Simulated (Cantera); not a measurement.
Charge: 1 mol CHF₃, 0.76 mol F₂, held at 1677 °C and 210 Torr.

Cantera equilibrium calculation (NASA polynomials, part measured and part estimated; ideal gas, pure solids and liquids). Candidate condensed phases: C, C₆H₆, C₇H₈, C₈H₁₈; 95 gas species. Gases not in the tables: C₂F₆ and larger saturated fluorocarbons. Equilibrium is a limit: real reactors are often held back by kinetics, nucleation or transport.

Base state: HF 0.529, CF₄ 0.459, CF₂ 0.00933, CF₃ 0.00157, F 0.00148, CHF₃ 1.88e-5 (mole fractions); condensed: C(graphite).

### Question
What changes in the equilibrium state with this change: F₂ from 0.76 to 1.4 mol?

### Answer
| species | before | after |
|---|---|---|
| HF | 0.529 | 0.357 |
| CF₄ | 0.459 | 0.357 |
| F | 0.00148 | 0.285 |
| CF₂ | 0.00933 | 1.96e-7 |
| F₂ | 3.71e-9 | 0.000138 |
| CHF₃ | 1.88e-5 | <1e-9 |
| C(graphite), mol | 0.111 | 0 |
